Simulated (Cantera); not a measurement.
Reactions in the system N-O-Sr

Source: NASA polynomial tables (part measured, part estimated), evaluated in Cantera. Values are per mole of reaction as written; species without (g) are pure solids or liquids, kept so even where they would boil at 1 bar.

SrO + 2 N(g) ⇌ N2O(g) + Sr

```csv
T (K),ΔH° (kJ),ΔS° (J/K),ΔG° (kJ),log10 K
1098,-274.6,-99.3,-165.6,7.88
1173,-275.0,-99.7,-158.1,7.04
1248,-275.4,-100.0,-150.6,6.30
1323,-275.8,-100.3,-143.1,5.65
1398,-276.2,-100.6,-135.6,5.07
1473,-276.6,-100.9,-128.0,4.54
1548,-277.0,-101.1,-120.5,4.06
1623,-277.4,-101.4,-112.9,3.63
1698,-277.8,-101.6,-105.2,3.24
```
